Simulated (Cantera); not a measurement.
A closed system holds: 1 mol Ti, 0.29 mol C₃H₈, 32 mol N₂, equilibrated at 0.133 bar.

These are equilibrium values from Cantera (NASA tables, ideal gas, pure condensed phases), not measurements of a reactor. Candidate condensed phases: C, C₆H₆, C₇H₈, C₈H₁₈, Ti, TiC, TiN; 93 gas species. TiN: taken at fixed stoichiometry. Rates play no part. All values below are at 1025 K.

Base state: N₂ 0.964, H₂ 0.0355, CH₄ 1.23e-5 (mole fractions); condensed: C(graphite) + TiN(s).

**Question.** What changes in the equilibrium state with this change: C₃H₈ from 0.29 to 2.6 mol?

**Answer.** 
```
species            before     after
----------------  -------  --------
N₂                  0.964     0.752
H₂                 0.0355     0.247
CH₄               1.23e-5  0.000599
C(graphite), mol    0.870      7.77
TiN(s), mol          1.00      1.00
```
